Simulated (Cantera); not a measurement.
Input (Python, Cantera) and output of one run.

```python
import numpy as np
import cantera as ct

gas_names = """
    VO2 H OH H2O2 H2
""".split()
cond_names = """
    VO(s) VO(L) V(cr) V(L) V2O4(I) V2O4(II) V2O4(L)
""".split()


# ... load() reads the species with a 1 bar reference pressure and builds the phases ...
species = {s.name: s for s in load("nasa_gas.yaml", gas_names) + load("nasa_condensed.yaml", cond_names)}
# Each term lists the table entries of one substance; the one whose range holds T is used.
reactions = {
    'VO2(g) + H(g) = VO + OH(g)':
        [(-1, ['VO2']), (-1, ['H']), (1, ['VO(s)', 'VO(L)']), (1, ['OH'])],
    '2 H2O2(g) + 2 V = 2 H2(g) + V2O4':
        [(-2, ['H2O2']), (-2, ['V(cr)', 'V(L)']), (2, ['H2']), (1, ['V2O4(I)', 'V2O4(II)', 'V2O4(L)'])],
}


def pick(names, T):
    return next(species[n] for n in names if species[n].thermo.min_temp <= T <= species[n].thermo.max_temp)


results = []
for label, terms in reactions.items():
    print(label)
    print("     T/K   dH/kJ  dS/(J/K)   dG/kJ   log10 K")
    for T in [975, 1175, 1375, 1575, 1775, 1975, 2175]:
        used = [(nu, pick(names, T)) for nu, names in terms]
        dH = sum(nu * s.thermo.h(T) for nu, s in used) / 1e6
        dS = sum(nu * s.thermo.s(T) for nu, s in used) / 1e3
        dG = dH - T * dS / 1e3
        logK = -dG * 1e6 / (ct.gas_constant * T * np.log(10))
        results.append((label, T, dH, dS, dG, logK, [s.name for _, s in used]))
        print(f"{T:8g} {dH:8.1f} {dS:8.1f} {dG:8.1f} {logK:8.2f}")
```

Result:

```
VO2(g) + H(g) = VO + OH(g)
     T/K   dH/kJ  dS/(J/K)   dG/kJ   log10 K
     975   -370.2   -144.2   -229.6    12.30
    1175   -367.0   -141.3   -201.1     8.94
    1375   -363.1   -138.2   -173.1     6.58
    1575   -358.5   -135.1   -145.8     4.83
    1775   -353.2   -131.9   -119.1     3.50
    1975   -347.2   -128.7    -93.0     2.46
    2175   -287.8    -99.9    -70.5     1.69
2 H2O2(g) + 2 V = 2 H2(g) + V2O4
     T/K   dH/kJ  dS/(J/K)   dG/kJ   log10 K
     975  -1116.3    -83.4  -1035.0    55.45
    1175  -1109.3    -76.9  -1019.0    45.30
    1375  -1103.0    -71.9  -1004.1    38.15
    1575  -1097.4    -68.1   -990.1    32.84
    1775  -1092.4    -65.1   -976.8    28.75
    1975   -970.5      1.8   -974.0    25.76
    2175   -960.7      6.5   -974.9    23.41
```

Source: NASA polynomial tables (part measured, part estimated), evaluated in Cantera. VO: taken at fixed stoichiometry. Condensed species are held in their standard states even where they would react or evaporate.
